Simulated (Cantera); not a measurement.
A Cantera script and its output.

```python
import numpy as np
import cantera as ct

gas = ct.Solution("gri30.yaml")
gas.TPX = 1475, 24000, {'C2H4': 1, 'O2': 3, 'N2': 20.7}
reactor = ct.IdealGasConstPressureReactor(gas, energy="on", clone=False)
net = ct.ReactorNet([reactor])
net.rtol, net.atol = 1e-08, 1e-16
show = ['C2H4', 'O2', 'CH2O', 'OH', 'O']
times = np.geomspace(3e-06, 0.2, 12)

steps = ct.SolutionArray(gas, extra=["t"])
rows = []
print(f"{'t/s':>10s}{'T/K':>9s}{'P/Pa':>11s}" + "".join(f"{s:>11s}" for s in show))
for t in times:
    while net.time < t:
        t_next = net.step()
        steps.append(gas.state, t=t_next)
    rows.append([np.interp(t, steps.t, y) for y in (steps.T, steps.P, *steps(*show).X.T)])
    print(f"{t:10.3e}{rows[-1][0]:9.1f}{rows[-1][1]:11.4g}" + "".join(f"{x:11.3e}" for x in rows[-1][2:]))
rate = np.gradient(steps.T, steps.t)
print("integrator steps:", len(steps.t))
if steps.T.max() > steps.T[0] + 200:
    print(f"time of steepest temperature rise: {steps.t[rate.argmax()]:.4e} s")
gas.TPX = 1475, 24000, {'C2H4': 1, 'O2': 3, 'N2': 20.7}
gas.equilibrate("HP")
print(f"equilibrium (HP): T = {gas.T:.1f} K  " + "  ".join(f"{s} {gas[s].X[0]:.3e}" for s in show))
```

Result:

```
       t/s      T/K       P/Pa       C2H4         O2       CH2O         OH          O
 3.000e-06   1475.0    2.4e+04  4.049e-02  1.215e-01  7.494e-11  5.851e-11  1.026e-10
 8.235e-06   1475.0    2.4e+04  4.048e-02  1.215e-01  4.418e-10  3.832e-10  3.643e-10
 2.260e-05   1475.0    2.4e+04  4.048e-02  1.215e-01  4.374e-09  2.756e-09  2.040e-09
 6.205e-05   1475.0    2.4e+04  4.048e-02  1.215e-01  1.927e-07  9.291e-08  6.552e-08
 1.703e-04   1553.1    2.4e+04  2.796e-02  1.072e-01  1.470e-03  1.091e-03  3.463e-04
 4.675e-04   2134.0    2.4e+04  1.724e-26  2.293e-02  2.293e-11  1.064e-02  1.283e-02
 1.283e-03   2198.6    2.4e+04  1.533e-26  2.187e-02  2.300e-11  1.073e-02  1.100e-02
 3.523e-03   2309.3    2.4e+04  1.461e-26  1.970e-02  2.213e-11  1.044e-02  7.911e-03
 9.670e-03   2433.5    2.4e+04  1.756e-26  1.631e-02  1.962e-11  9.269e-03  4.707e-03
 2.654e-02   2485.8    2.4e+04  2.180e-26  1.383e-02  1.878e-11  8.272e-03  3.348e-03
 7.286e-02   2484.8    2.4e+04  2.327e-26  1.301e-02  1.902e-11  8.027e-03  3.147e-03
 2.000e-01   2484.2    2.4e+04  2.347e-26  1.290e-02  1.907e-11  7.995e-03  3.124e-03
integrator steps: 1478
time of steepest temperature rise: 2.1409e-04 s
equilibrium (HP): T = 2484.2 K  C2H4 2.613e-26  O2 1.289e-02  CH2O 1.907e-11  OH 7.995e-03  O 3.124e-03
```

Detailed kinetics in Cantera: GRI-Mech 3.0 (53 species, 325 reactions). GRI-Mech 3.0 was tuned for natural gas; its chemistry of ethylene as a main component is partial and can be far from experiment.
